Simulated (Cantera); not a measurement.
Cantera run:

```python
import numpy as np
import cantera as ct

gas_names = """
    CL CL2 H HCL H2 N NH NH2 NH3 N2 N2H2 N2H4 Ti TiCL TiCL2 TiCL3 TiCL4
""".split()
cond_names = """
    NH4CL(a) NH4CL(b) Ti(a) Ti(b) Ti(L) TiCL2(s) TiCL3(s) TiCL4(L) TiN(s) TiN(L)
""".split()


# ... load() reads the species with a 1 bar reference pressure and builds the phases ...
atoms = {
    'TiCl4': {'Ti': 1, 'CL': 4},
    'H2': {'H': 2},
    'N2': {'N': 2},
}
top_T = {'TiCL2(s)': 1300, 'TiCL3(s)': 1000}  # K; cautious upper limits of use, not melting points


# ... equilibrate(T, P, feed) seeds the gas with the atoms and calls Mixture.equilibrate('TP', solver="vcs", rtol=1e-11, max_steps=5000) ...
results = []
T = 1398  # K
P = 33  # Pa
for m in [2.6, 3.1, 3.7, 4.4, 5.3, 6.3, 7.5, 9, 11, 13, 15, 18, 22]:
    feed = {'TiCl4': 1, 'H2': m, 'N2': 1.4}  # mol
    mix = equilibrate(T, P, feed)
    results.append((T, P, feed, dict(zip(mix.species_names, mix.species_moles))))
    x = sorted(zip(gas.X, gas.species_names), reverse=True)
    print(f"T = {T:g} K  P = {P:g} Pa  n(H2) = {m:g} mol  gas = {mix.phase_moles(0):.4g} mol")
    print("   x: " + "  ".join(f"{s} {v:.3e}" for v, s in x if v > 0.001))
    print("   condensed (mol): " + ("  ".join(f"{mix.phase(i).name} {mix.phase_moles(i):.4g}"
          for i in range(1, mix.n_phases) if mix.phase_moles(i) > 1e-12) or "none"))
```

Output:

```
T = 1398 K  P = 33 Pa  n(H2) = 2.6 mol  gas = 5.481 mol
   x: HCL 5.164e-01  H2 2.161e-01  N2 1.985e-01  TiCL3 6.018e-02  TiCL4 7.876e-03
   condensed (mol): TiN(s) 0.6239
T = 1398 K  P = 33 Pa  n(H2) = 3.1 mol  gas = 5.987 mol
   x: HCL 5.091e-01  H2 2.632e-01  N2 1.760e-01  TiCL3 4.555e-02  TiCL4 5.324e-03
   condensed (mol): TiN(s) 0.6926
T = 1398 K  P = 33 Pa  n(H2) = 3.7 mol  gas = 6.591 mol
   x: HCL 4.919e-01  H2 3.153e-01  N2 1.552e-01  TiCL3 3.339e-02  TiCL4 3.446e-03
   condensed (mol): TiN(s) 0.7546
T = 1398 K  P = 33 Pa  n(H2) = 4.4 mol  gas = 7.294 mol
   x: HCL 4.669e-01  H2 3.697e-01  N2 1.366e-01  TiCL3 2.398e-02  TiCL4 2.169e-03
   condensed (mol): TiN(s) 0.8069
T = 1398 K  P = 33 Pa  n(H2) = 5.3 mol  gas = 8.197 mol
   x: HCL 4.331e-01  H2 4.299e-01  N2 1.187e-01  TiCL3 1.637e-02  TiCL4 1.274e-03
   condensed (mol): TiN(s) 0.8533
T = 1398 K  P = 33 Pa  n(H2) = 6.3 mol  gas = 9.199 mol
   x: H2 4.860e-01  HCL 3.975e-01  N2 1.039e-01  TiCL3 1.125e-02
   condensed (mol): TiN(s) 0.8876
T = 1398 K  P = 33 Pa  n(H2) = 7.5 mol  gas = 10.4 mol
   x: H2 5.412e-01  HCL 3.597e-01  N2 9.063e-02  TiCL3 7.593e-03
   condensed (mol): TiN(s) 0.9148
T = 1398 K  P = 33 Pa  n(H2) = 9 mol  gas = 11.9 mol
   x: H2 5.962e-01  HCL 3.199e-01  N2 7.829e-02  TiCL3 4.971e-03
   condensed (mol): TiN(s) 0.9364
T = 1398 K  P = 33 Pa  n(H2) = 11 mol  gas = 13.9 mol
   x: H2 6.523e-01  HCL 2.777e-01  N2 6.639e-02  TiCL3 3.087e-03
   condensed (mol): TiN(s) 0.954
T = 1398 K  P = 33 Pa  n(H2) = 13 mol  gas = 15.9 mol
   x: H2 6.950e-01  HCL 2.448e-01  N2 5.770e-02  TiCL3 2.064e-03
   condensed (mol): TiN(s) 0.9649
T = 1398 K  P = 33 Pa  n(H2) = 15 mol  gas = 17.9 mol
   x: H2 7.284e-01  HCL 2.187e-01  N2 5.105e-02  TiCL3 1.457e-03
   condensed (mol): TiN(s) 0.9721
T = 1398 K  P = 33 Pa  n(H2) = 18 mol  gas = 20.9 mol
   x: H2 7.668e-01  HCL 1.883e-01  N2 4.356e-02
   condensed (mol): TiN(s) 0.9791
T = 1398 K  P = 33 Pa  n(H2) = 22 mol  gas = 24.9 mol
   x: H2 8.039e-01  HCL 1.588e-01  N2 3.645e-02
   condensed (mol): TiN(s) 0.9847
```

Cantera equilibrium calculation (NASA polynomials, part measured and part estimated; ideal gas, pure solids and liquids). The tables' values for TiCl2 are old estimates; treat these amounts as uncertain. TiN: taken at fixed stoichiometry.
